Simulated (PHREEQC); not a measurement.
Part of a PHREEQC output (ion-association model, phreeqc.dat) (species under 1e-09 mol/kgw left out):

```
Initial solution 1.

-----------------------------Solution composition------------------------------

	Elements           Molality       Moles

	Al                1.729e-03   1.729e-03
	Ca                1.634e-04   1.634e-04
	Cl                9.492e-03   9.492e-03
	K                 7.756e-03   7.756e-03
	Li                6.650e-04   6.650e-04
	Mg                6.507e-03   6.507e-03
	Na                8.590e-02   8.590e-02
	O(0)              3.955e-05   3.955e-05
	S(6)              4.930e-02   4.930e-02

----------------------------Description of solution----------------------------

                                       pH  =   3.820
                                       pe  =   9.300
    Specific Conductance (µS/cm,  95°C)  = 23967
                        Density (g/cm³)  =   0.96826
                               Volume (L)  =   1.04060
                        Activity of water  =   0.997
                 Ionic strength (mol/kgw)  =   1.256e-01
                       Mass of water (kg)  =   1.000e+00
                 Total alkalinity (eq/kg)  =  -1.038e-03
                       Temperature (°C)  =  95.00
                  Electrical balance (eq)  =   5.803e-03
 Percent error, 100*(Cat-|An|)/(Cat+|An|)  =   3.24
                               Iterations  =   7
                                  Total H  = 1.110143e+02
                                  Total O  = 5.570388e+01

---------------------------------Redox couples---------------------------------

	Redox couple             pe  Eh (volts)

	O(-2)/O(0)          11.8313      0.8642

----------------------------Distribution of species----------------------------

                                               Log       Log       Log    mole V
   Species          Molality    Activity  Molality  Activity     Gamma  cm³/mol

   H+              1.908e-04   1.514e-04    -3.719    -3.820    -0.101      0.00
   OH-             4.436e-09   3.158e-09    -8.353    -8.501    -0.148     -4.78
   H2O             5.551e+01   9.975e-01     1.744    -0.001     0.000     18.73
Al            1.729e-03
   AlSO4+          9.655e-04   7.059e-04    -3.015    -3.151    -0.136     (0)
   Al(SO4)2-       4.020e-04   2.939e-04    -3.396    -3.532    -0.136     (0)
   Al(OH)2+        1.534e-04   1.145e-04    -3.814    -3.941    -0.127     (0)
   AlOH+2          1.200e-04   3.725e-05    -3.921    -4.429    -0.508    -30.04
   Al+3            8.498e-05   1.058e-05    -4.071    -4.976    -0.905    -46.26
   Al(OH)3         2.658e-06   2.736e-06    -5.575    -5.563     0.013     (0)
   Al(OH)4-        3.405e-07   2.490e-07    -6.468    -6.604    -0.136     (0)
   AlHSO4+2        9.791e-08   2.884e-08    -7.009    -7.540    -0.531     (0)
Ca            1.634e-04
   Ca+2            8.854e-05   2.783e-05    -4.053    -4.556    -0.503    -18.05
   CaSO4           7.443e-05   7.662e-05    -4.128    -4.116     0.013      8.81
   CaHSO4+         4.293e-07   3.163e-07    -6.367    -6.500    -0.133     (0)
Cl            9.492e-03
   Cl-             9.492e-03   6.817e-03    -2.023    -2.166    -0.144     17.11
K             7.756e-03
   K+              6.555e-03   4.688e-03    -2.183    -2.329    -0.146     10.45
   KSO4-           1.201e-03   8.963e-04    -2.921    -3.048    -0.127     33.98
Li            6.650e-04
   Li+             6.363e-04   4.808e-04    -3.196    -3.318    -0.122     -2.36
   LiSO4-          2.871e-05   2.124e-05    -4.542    -4.673    -0.131     (0)
Mg            6.507e-03
   MgSO4           4.991e-03   5.137e-03    -2.302    -2.289     0.013      7.16
   Mg+2            1.516e-03   5.028e-04    -2.819    -3.299    -0.479    -23.58
   MgOH+           2.637e-09   2.011e-09    -8.579    -8.696    -0.118     (0)
Na            8.590e-02
   Na+             8.012e-02   5.935e-02    -1.096    -1.227    -0.130      0.70
   NaSO4-          5.778e-03   4.313e-03    -2.238    -2.365    -0.127     10.36
O(0)          3.955e-05
   O2              1.977e-05   2.035e-05    -4.704    -4.691     0.013     33.72
S(6)          4.930e-02
   SO4-2           3.417e-02   1.012e-02    -1.466    -1.995    -0.528     15.87
   NaSO4-          5.778e-03   4.313e-03    -2.238    -2.365    -0.127     10.36
   MgSO4           4.991e-03   5.137e-03    -2.302    -2.289     0.013      7.16
   HSO4-           1.283e-03   9.454e-04    -2.892    -3.024    -0.133     41.50
   KSO4-           1.201e-03   8.963e-04    -2.921    -3.048    -0.127     33.98
   AlSO4+          9.655e-04   7.059e-04    -3.015    -3.151    -0.136     (0)
   Al(SO4)2-       4.020e-04   2.939e-04    -3.396    -3.532    -0.136     (0)
   CaSO4           7.443e-05   7.662e-05    -4.128    -4.116     0.013      8.81
   LiSO4-          2.871e-05   2.124e-05    -4.542    -4.673    -0.131     (0)
   CaHSO4+         4.293e-07   3.163e-07    -6.367    -6.500    -0.133     (0)
   AlHSO4+2        9.791e-08   2.884e-08    -7.009    -7.540    -0.531     (0)

------------------------------Saturation indices-------------------------------

  Phase               SI** log IAP   log K(368 K,   1 atm)

  Al(OH)3(a)       -0.63      6.48    7.11  Al(OH)3
  Alunite          10.07      1.67   -8.40  KAl3(SO4)2(OH)6
  Gibbsite          1.55      6.48    4.93  Al(OH)3
  Gypsum           -1.73     -6.55   -4.82  CaSO4:2H2O
  H2(g)           -26.53    -29.64   -3.11  H2
  H2O(g)           -0.08     -0.00    0.08  H2O
  Halite           -5.01     -3.39    1.62  NaCl
  O2(g)            -1.58     -4.69   -3.11  O2
  Sylvite          -5.68     -4.50    1.18  KCl

**For a gas, SI = log10(fugacity). Fugacity = pressure * phi / 1 atm.
  For ideal gases, phi = 1.
```

**Question.** What share of the S does its main species hold, and what mean charge does dissolved S carry?

**Answer.** SO4-2 holds 69 % of the S; over all its species the charge per S is -1.54.

No solid was allowed to form. Saturation is exceeded, for instance for Gibbsite (slow to form); the values hold only as long as no solid forms. Away from 25 °C the constants follow the database's enthalpies or fits; those with neither stay at their 25 °C values. Rows of some solids may be left out of the saturation table. Solids whose constants lack an enthalpy keep their 25 °C log K in the table.
